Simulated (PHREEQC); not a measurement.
A solution holds 3 mmol/kgw NiSO4, 3.6 mmol/kgw MgSO4, 91 mmol/kgw NaHCO3 and 3.3 mmol/kgw Na2SO4, at 31 °C. Closed to the air; pH follows from the charge balance.

The numbers come from PHREEQC with the ion-association model, wateq4f.dat.

Problem. Give the saturation index SI = log(IAP/K) of Magnesite (MgCO3), Natron (Na2CO3:10H2O), Ni(OH)2 (Ni(OH)2), Morenosite (NiSO4:7H2O), before anything precipitates. Which could form?

Solution. Magnesite +1.00; Natron -5.24; Ni(OH)2 -1.85; Morenosite -5.76. Supersaturated: Magnesite. (pH 7.46.)

The database's nickel carbonate constants are estimates that later reviews lower a good deal.
